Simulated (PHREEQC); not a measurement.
Predominance of Cd at 25 °C: total Cd 2e-06 mol/kgw, Cl 0.014, in an inert sodium salt; pH is set by adding NaOH or an inert acid, and the ionic strength runs from 0.14 to 0.67 mol/kgw over the map. No CO2 enters from the air. The second axis is log10 of total C(4) in mol/kgw; Cd is present as Cd, under 0.21 atm of O2. The run lets Cd(OH)2, Otavite, CdOHCl precipitate or redissolve, and no other solid.  Each point names the form that holds most of the Cd.

The numbers come from PHREEQC with the ion-association model, wateq4f.dat.

Problem. Which form predominates at each of these points? (1) pH 9.25, log total C(4) -3.5; (2) pH 4, log total C(4) -3.5; (3) pH 6.25, log total C(4) -3; (4) pH 8.5, log total C(4) -1.5; (5) pH 11.5, log total C(4) -4; (6) pH 11.5, log total C(4) -6.

Solution. (1) Otavite (solid); (2) Cd+2; (3) Cd+2; (4) Otavite (solid); (5) Cd(OH)2 (solid); (6) Cd(OH)2 (solid).

Phases and species missing from the database can't appear, and slow reactions may keep a real system off this map.
